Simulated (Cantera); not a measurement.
What does this Cantera script print?

```python
import numpy as np
import cantera as ct

gas_names = """
    O2 SO2
""".split()
cond_names = """
    Fe(a) FeO(s) FeS(c) Fe2O3(s) Fe3O4(s)
""".split()


# ... load() reads the species with a 1 bar reference pressure and builds the phases ...
species = {s.name: s for s in load("nasa_gas.yaml", gas_names) + load("nasa_condensed.yaml", cond_names)}
T = 1125
g = {n: (s.thermo.h(T) - T * s.thermo.s(T)) / (ct.gas_constant * T * np.log(10)) for n, s in species.items()}
valid = cond_names  # the entries whose range holds T


def stable(la, lb):
    # potentials (over RT ln 10) of the two non-metals from log10 p(O2) and log10 p(SO2) in bar
    mu = {}
    mu["O"] = (g["O2"] + la) / 2
    mu["S"] = (g["SO2"] + lb - 2 * mu["O"]) / 1
    cost = {}
    for n in valid:
        c = species[n].composition
        cost[n] = (g[n] - sum(c.get(e, 0) * m for e, m in mu.items())) / c["Fe"]
    return min(cost, key=cost.get)


results = []
for lb in [0, -2, -4, -6, -8, -10, -12, -14, -16]:
    row = [stable(la, lb) for la in [-22, -21, -19.9, -18.9, -17.8, -16.8, -15.7, -14.7, -13.6, -12.6, -11.5, -10.5, -9.5, -8.4, -7.4, -6.3, -5.3, -4.2, -3.2, -2.1, -1.1, 0, 1]]
    results.append(row)
    print(f"{lb:6.1f}  " + " ".join(f"{valid.index(n):x}" for n in row))
print("key: " + ", ".join(f"{i:x} {n}" for i, n in enumerate(valid)))
```

It prints:

```
   0.0  2 2 2 2 2 2 2 2 2 2 4 4 4 4 3 3 3 3 3 3 3 3 3
  -2.0  2 2 2 2 2 2 2 2 2 4 4 4 4 4 3 3 3 3 3 3 3 3 3
  -4.0  2 2 2 2 2 2 2 2 4 4 4 4 4 4 3 3 3 3 3 3 3 3 3
  -6.0  2 2 2 2 2 2 1 1 4 4 4 4 4 4 3 3 3 3 3 3 3 3 3
  -8.0  2 2 2 2 2 1 1 1 4 4 4 4 4 4 3 3 3 3 3 3 3 3 3
 -10.0  2 2 2 2 1 1 1 1 4 4 4 4 4 4 3 3 3 3 3 3 3 3 3
 -12.0  2 2 0 0 1 1 1 1 4 4 4 4 4 4 3 3 3 3 3 3 3 3 3
 -14.0  0 0 0 0 1 1 1 1 4 4 4 4 4 4 3 3 3 3 3 3 3 3 3
 -16.0  0 0 0 0 1 1 1 1 4 4 4 4 4 4 3 3 3 3 3 3 3 3 3
key: 0 Fe(a), 1 FeO(s), 2 FeS(c), 3 Fe2O3(s), 4 Fe3O4(s)
```

Cantera with NASA thermochemical tables; ideal gases at 1 bar, condensed phases pure. FeO, FeS: taken at fixed stoichiometry. Part of the grid cannot be reached: there another gas would pass 10 bar, or a non-metal would condense.
